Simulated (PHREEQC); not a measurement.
PHREEQC input (ion-association model, phreeqc.dat):

```
SOLUTION 1
  temp 25
  units mol/kgw
  pH 7 charge
  S(6) 0.072303
  Zn 3.3e-05
  Mn(2) 0.00027
END
```

Output (species under 1e-08 mol/kgw left out):

```
Initial solution 1.

-----------------------------Solution composition------------------------------

	Elements           Molality       Moles

	Mn(2)             2.700e-04   2.700e-04
	S(6)              7.230e-02   7.230e-02
	Zn                3.300e-05   3.300e-05

----------------------------Description of solution----------------------------

                                       pH  =   1.138      Charge balance
                                       pe  =   4.000
    Specific Conductance (µS/cm,  25°C)  = 29849
                        Density (g/cm³)  =   1.00162
                               Volume (L)  =   1.00548
                        Activity of water  =   0.997
                 Ionic strength (mol/kgw)  =   1.058e-01
                       Mass of water (kg)  =   1.000e+00
                 Total alkalinity (eq/kg)  =  -1.440e-01
                       Temperature (°C)  =  25.00
                  Electrical balance (eq)  =  -7.208e-15
 Percent error, 100*(Cat-|An|)/(Cat+|An|)  =  -0.00
                               Iterations  =   9
                                  Total H  = 1.111564e+02
                                  Total O  = 5.579543e+01

----------------------------Distribution of species----------------------------

                                               Log       Log       Log    mole V
   Species          Molality    Activity  Molality  Activity     Gamma  cm³/mol

   H+              8.847e-02   7.282e-02    -1.053    -1.138    -0.085      0.00
   H2O             5.551e+01   9.973e-01     1.744    -0.001     0.000     18.07
Mn(2)         2.700e-04
   Mn+2            1.905e-04   7.508e-05    -3.720    -4.124    -0.404    -18.11
   MnSO4           7.952e-05   8.148e-05    -4.100    -4.089     0.011     22.54
S(6)          7.230e-02
   HSO4-           5.553e-02   4.320e-02    -1.255    -1.364    -0.109     40.54
   SO4-2           1.668e-02   6.103e-03    -1.778    -2.214    -0.437     15.62
   MnSO4           7.952e-05   8.148e-05    -4.100    -4.089     0.011     22.54
   ZnSO4           1.072e-05   1.099e-05    -4.970    -4.959     0.011     21.71
   Zn(SO4)2-2      1.487e-06   5.450e-07    -5.828    -6.264    -0.436    -11.25
Zn            3.300e-05
   Zn+2            2.079e-05   7.680e-06    -4.682    -5.115    -0.433    -24.67
   ZnSO4           1.072e-05   1.099e-05    -4.970    -4.959     0.011     21.71
   Zn(SO4)2-2      1.487e-06   5.450e-07    -5.828    -6.264    -0.436    -11.25

------------------------------Saturation indices-------------------------------

  Phase               SI** log IAP   log K(298 K,   1 atm)

  H2(g)           -10.32    -13.43   -3.10  H2
  H2O(g)           -1.50     -0.00    1.50  H2O
  Hausmannite     -56.31      4.72   61.03  Mn3O4
  Manganite       -22.05      3.29   25.34  MnOOH
  O2(g)           -62.64    -65.53   -2.89  O2
  Pyrochroite     -17.05     -1.85   15.20  Mn(OH)2
  Pyrolusite      -32.96      8.42   41.38  MnO2:H2O
  Zn(OH)2(e)      -14.34     -2.84   11.50  Zn(OH)2

**For a gas, SI = log10(fugacity). Fugacity = pressure * phi / 1 atm.
  For ideal gases, phi = 1.
```

Precipitation was switched off in this run. Rows of some solids may be left out of the saturation table. The pe isn't typed and stays at its default of 4, so the indices of metals, sulfur and redox gases mean little.
